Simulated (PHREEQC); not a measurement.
PHREEQC input (ion-association model, phreeqc.dat):

```
SOLUTION 1
  temp 30
  units mol/kgw
  pH 7 charge
  Cl 0.042
  Al 0.014
  S(6) 0.232
  Na 0.44
END
```

Output (species under 1e-12 mol/kgw left out):

```
Initial solution 1.

-----------------------------Solution composition------------------------------

	Elements           Molality       Moles

	Al                1.400e-02   1.400e-02
	Cl                4.200e-02   4.200e-02
	Na                4.400e-01   4.400e-01
	S(6)              2.320e-01   2.320e-01

----------------------------Description of solution----------------------------

                                       pH  =   2.348      Charge balance
                                       pe  =   4.000
    Specific Conductance (µS/cm,  30°C)  = 33081
                        Density (g/cm³)  =   1.02472
                               Volume (L)  =   1.00934
                        Activity of water  =   0.989
                 Ionic strength (mol/kgw)  =   5.385e-01
                       Mass of water (kg)  =   1.000e+00
                 Total alkalinity (eq/kg)  =  -2.400e-02
                       Temperature (°C)  =  30.00
                  Electrical balance (eq)  =  -1.594e-10
 Percent error, 100*(Cat-|An|)/(Cat+|An|)  =  -0.00
                               Iterations  =  12
                                  Total H  = 1.110364e+02
                                  Total O  = 5.643422e+01

----------------------------Distribution of species----------------------------

                                               Log       Log       Log    mole V
   Species          Molality    Activity  Molality  Activity     Gamma  cm³/mol

   H+              5.904e-03   4.490e-03    -2.229    -2.348    -0.119      0.00
   OH-             5.178e-12   3.233e-12   -11.286   -11.490    -0.205     -2.67
   H2O             5.551e+01   9.888e-01     1.744    -0.005     0.000     18.09
Al            1.400e-02
   AlSO4+          7.123e-03   4.697e-03    -2.147    -2.328    -0.181     (0)
   Al(SO4)2-       6.267e-03   4.132e-03    -2.203    -2.384    -0.181     (0)
   Al+3            6.024e-04   5.124e-05    -3.220    -4.290    -1.070    -40.62
   AlHSO4+2        6.776e-06   1.961e-06    -5.169    -5.708    -0.539     (0)
   AlOH+2          6.992e-07   1.547e-07    -6.155    -6.811    -0.655    -26.81
   Al(OH)2+        5.945e-10   4.077e-10    -9.226    -9.390    -0.164     (0)
Cl            4.200e-02
   Cl-             4.200e-02   2.699e-02    -1.377    -1.569    -0.192     18.85
Na            4.400e-01
   Na+             3.838e-01   2.742e-01    -0.416    -0.562    -0.146     -0.39
   NaSO4-          5.623e-02   3.856e-02    -1.250    -1.414    -0.164     20.27
S(6)          2.320e-01
   SO4-2           1.380e-01   2.720e-02    -0.860    -1.566    -0.705     17.84
   NaSO4-          5.623e-02   3.856e-02    -1.250    -1.414    -0.164     20.27
   HSO4-           1.809e-02   1.327e-02    -1.743    -1.877    -0.135     41.22
   AlSO4+          7.123e-03   4.697e-03    -2.147    -2.328    -0.181     (0)
   Al(SO4)2-       6.267e-03   4.132e-03    -2.203    -2.384    -0.181     (0)
   AlHSO4+2        6.776e-06   1.961e-06    -5.169    -5.708    -0.539     (0)

------------------------------Saturation indices-------------------------------

  Phase               SI** log IAP   log K(303 K,   1 atm)

  Al(OH)3(a)       -7.74      2.74   10.48  Al(OH)3
  Gibbsite         -5.10      2.74    7.83  Al(OH)3
  H2(g)           -12.75    -15.87   -3.11  H2
  H2O(g)           -1.38     -0.00    1.38  H2O
  Halite           -3.70     -2.13    1.57  NaCl
  O2(g)           -56.14    -59.07   -2.93  O2

**For a gas, SI = log10(fugacity). Fugacity = pressure * phi / 1 atm.
  For ideal gases, phi = 1.
```

This is a speciation only: nothing precipitates in the calculation. Rows of some solids may be left out of the saturation table. The pe isn't typed and stays at its default of 4, so the indices of metals, sulfur and redox gases mean little.
